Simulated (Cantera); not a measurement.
## Gas-phase reforming

An isothermal, constant-pressure homogeneous reactor starts with CH4 : CO2 : H2 : N2 = 1 : 0.31 : 0.61 : 0.0069 (molar parts), at 1873 K and 5.00 bar.

Model: GRI-Mech 3.0 (53 species, 325 reactions), integrated in Cantera. GRI-Mech 3.0 stops at C3 and has no aromatics, soot or wall deposition, so with more carbon than oxygen in the feed, carbon stays in small species such as C2H2 where larger ones or solid carbon would form.

```
t (s)      x CH4     x CO2   x H2       x H  x CH2CO    x HCO     x CH3
--------  ------  --------  -----  --------  -------  -------  --------
1.00e-5    0.508     0.160  0.321   9.78e-5  1.54e-8  3.21e-8   0.00291
2.85e-5    0.485     0.157  0.335  0.000119  2.09e-7  5.75e-8   0.00327
8.09e-5    0.426     0.146  0.375  0.000133  1.56e-6  5.18e-8   0.00288
0.000230   0.316     0.120  0.449  0.000155  6.86e-6  4.05e-8   0.00213
0.000655   0.188    0.0751  0.521  0.000182  1.84e-5  3.96e-8   0.00130
0.00186   0.0894    0.0230  0.560  0.000205  3.23e-5  5.47e-8  0.000651
0.00530   0.0445   0.00485  0.591  0.000222  3.28e-5  6.73e-8  0.000335
0.0151    0.0351   0.00366  0.618  0.000230  2.24e-5  7.93e-8  0.000261
0.0429    0.0319   0.00206  0.647  0.000234  1.03e-5  9.68e-8  0.000231
0.122     0.0294  0.000447  0.670  0.000238  3.20e-6  1.11e-7  0.000209
0.347     0.0287   7.91e-6  0.675  0.000239  1.76e-6  1.15e-7  0.000203
0.988     0.0287   4.52e-7  0.675  0.000239  1.73e-6  1.15e-7  0.000203
2.81      0.0287   4.52e-7  0.675  0.000239  1.73e-6  1.15e-7  0.000203
8.00      0.0287   4.52e-7  0.675  0.000239  1.73e-6  1.15e-7  0.000203
```
x: mole fraction; the columns are a selection and need not sum to one.

Equilibrium at this temperature and pressure: CH4 0.0285, CO2 4.60e-7, H2 0.675, H 0.000239, CH2CO 1.72e-6, HCO 1.15e-7, CH3 0.000202 (gas phase only).
